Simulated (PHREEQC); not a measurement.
0.069 g of hydrous ferric oxide (600 m²/g; 0.2 weak and 0.005 strong sites per Fe, Dzombak-Morel constants, diffuse double layer) in 1 kg of water with 0.001 mol/kgw of an inert sodium salt and 3.4e-07 mol CuSO4, at 25 °C; the pH is set by adding NaOH or the inert anion's acid. Oxygen is held at 0.21 atm. The system is closed to CO2. No solid was allowed to form.

Model: ion-association model, wateq4f.dat, run in PHREEQC.

Question: Predict S sorbed (%), Cu sorbed (%), surface charge σ (C/m²), surface potential ψ (mV) at pH = 5.33, 10.

Answer: 
| pH | S sorbed (%) | Cu sorbed (%) | surface charge σ (C/m²) | surface potential ψ (mV) |
|---|---|---|---|---|
| 5.33 | 99.1 | 55.6 | 0.037 | 153 |
| 10 | 0.0 | 99.9 | -0.015 | -107 |

The database's constant for dissolved Cu(OH)2 is higher than later reviews accept.
